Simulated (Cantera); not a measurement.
**Reactions in the system Cl-F-H-K**

Cantera with NASA thermochemical tables; ideal gases at 1 bar, condensed phases pure. Values are per mole of reaction as written; species without (g) are pure solids or liquids, kept so even where they would boil at 1 bar.

2 HCl(g) + 2 F2(g) + 2 K = 2 KHF2 + Cl2(g)

```
T (K)  ΔH° (kJ)  ΔS° (J/K)  ΔG° (kJ)  log10 K  condensed phases
-----  --------  ---------  --------  -------  ----------------
350     -1682.0     -489.5   -1510.7   225.46     K(l), KHF2(s)
500     -1655.5     -432.4   -1439.3   150.36     K(l), KHF2(s)
650     -1634.0     -392.0   -1379.2   110.83     K(l), KHF2(l)
800     -1625.9     -380.8   -1321.2    86.27     K(l), KHF2(l)
950     -1618.2     -371.9   -1264.8    69.54     K(l), KHF2(l)
1100    -1611.1     -365.1   -1209.6    57.44     K(l), KHF2(l)
1250    -1605.0     -359.8   -1155.2    48.27     K(l), KHF2(l)
1400    -1599.8     -355.9   -1101.6    41.10     K(l), KHF2(l)
```
